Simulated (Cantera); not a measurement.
Mixture: C2H4 : O2 : N2 = 1 : 7.32 : 27.5 (molar parts), equivalence ratio 0.41, at 2.70 bar, adiabatic and at constant volume. Ignition delay is the time to a rise of 400 K.

Cantera simulation using GRI-Mech 3.0 (53 species, 325 reactions); the numbers are that mechanism's predictions, not measurements. GRI-Mech 3.0 was tuned for natural gas; its chemistry of ethylene as a main component is partial and can be far from experiment.

### Question
Predict: delay at 1050 K; delay at 1150 K; delay at 1250 K; delay at 1350 K; delay at 1450 K; apparent activation energy between 1350 and 1450 K.

### Answer
```
Item                                                    Result
--------------------------------------------------  ----------
delay at 1050 K                                        33.5 ms
delay at 1150 K                                        1.70 ms
delay at 1250 K                                       0.144 ms
delay at 1350 K                                        44.5 µs
delay at 1450 K                                        23.2 µs
apparent activation energy between 1350 and 1450 K  110 kJ/mol
```
